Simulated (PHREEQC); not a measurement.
Make-up at 25 °C: 2.9 mol/kgw KOH and 0.023 mol/kgw Na2B4O7. It is in equilibrium with CO2 at log p = -3.4 (atm). Otherwise closed; pH follows from the charge balance.

All values are PHREEQC results (Pitzer model, pitzer.dat), not measurements.

```
quantity                      before     after
---------------------------  -------  --------
pH                             10.38      9.01
ionic strength (mol/kgw)        4.23    0.0475
CO3-2 (mol/kgw)                 1.29  0.000682
HCO3- (mol/kgw)                0.289   0.00668
B(OH)4- (mol/kgw)             0.0824    0.0326
B(OH)3 (mol/kgw)             0.00756    0.0451
SI of Nahcolite (NaHCO3)       -2.29     -3.23
SI of Boric_acid,s (B(OH)3)    -2.45     -1.32
```

Q: Which change was made?
A) Na2B4O7 from 0.023 to 0.0115 mol/kgw
B) KOH from 2.9 to 5.8 mol/kgw
C) KOH replaced by K2CO3 at the same molality
D) diluted 2-fold with water
E) KOH left out

A: E, KOH left out

This is a speciation only: nothing precipitates in the calculation. In brines, pH and single-ion activities rest on the MacInnes convention.
